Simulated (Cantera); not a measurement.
Standard-state values (1 bar) from the NASA 1993 polynomials, evaluated with Cantera. Values are per mole of reaction as written; species without (g) are pure solids or liquids, kept so even where they would boil at 1 bar. TiC, TiO: taken at fixed stoichiometry.

3 C2H5OH(g) + 3 Ti3O5 = 9 TiO2 + C6H6(g) + 6 H2(g)

```csv
T (K),ΔH° (kJ),ΔS° (J/K),ΔG° (kJ),log10 K,condensed phases
300,…,…,…,…,"Ti3O5(s), TiO2(rutile)"
2050,-412.5,218.3,-860.1,21.91,"Ti3O5(s), TiO2(rutile)"
2100,-935.4,-36.7,-858.3,21.35,"Ti3O5(l), TiO2(rutile)"
2150,-337.3,244.1,-862.1,20.94,"Ti3O5(l), TiO2(l)"
2200,…,…,…,…,"Ti3O5(l), TiO2(l)"
2250,-334.8,245.2,-886.5,20.58,"Ti3O5(l), TiO2(l)"
2300,-333.5,245.8,-898.8,20.41,"Ti3O5(l), TiO2(l)"
2350,-332.3,246.3,-911.1,20.25,"Ti3O5(l), TiO2(l)"
```

Problem. Complete the blanks.

Solution. 
- 300, ΔH° (kJ): -337.4
- 300, ΔS° (J/K): 276.7
- 300, ΔG° (kJ): -420.4
- 300, log10 K: 73.19
- 2200, ΔH° (kJ): -336.0
- 2200, ΔS° (J/K): 244.7
- 2200, ΔG° (kJ): -874.3
- 2200, log10 K: 20.76
